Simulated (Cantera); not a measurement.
Feed: 1 mol C₂H₅OH, 0.026 mol H₂O, 37 mol N₂, held at 927 °C and 7.50 Torr.

Equilibrium computed with Cantera from the NASA thermochemical tables; the gas is ideal and each condensed phase is pure. Candidate condensed phases: C, C₆H₆, C₇H₈, C₈H₁₈, H₂O; 136 gas species. Equilibrium is a limit: real reactors are often held back by kinetics, nucleation or transport.

Base state: N₂ 0.901, H₂ 0.0737, CO 0.0250, HCN 1.92e-5 (mole fractions); condensed: C(graphite).

Task: What changes in the equilibrium state with this change: temperature from 927 °C to 400 °C?

Result: 
| species | before | after |
|---|---|---|
| N₂ | 0.901 | 0.912 |
| H₂ | 0.0737 | 0.0680 |
| CO | 0.0250 | 0.00704 |
| CO₂ | 1.18e-7 | 0.00654 |
| HCN | 1.92e-5 | <1e-9 |
| H₂O | 4.78e-7 | 0.00518 |
| CH₄ | 8.58e-7 | 0.000704 |
| C(graphite), mol | 0.973 | 1.42 |
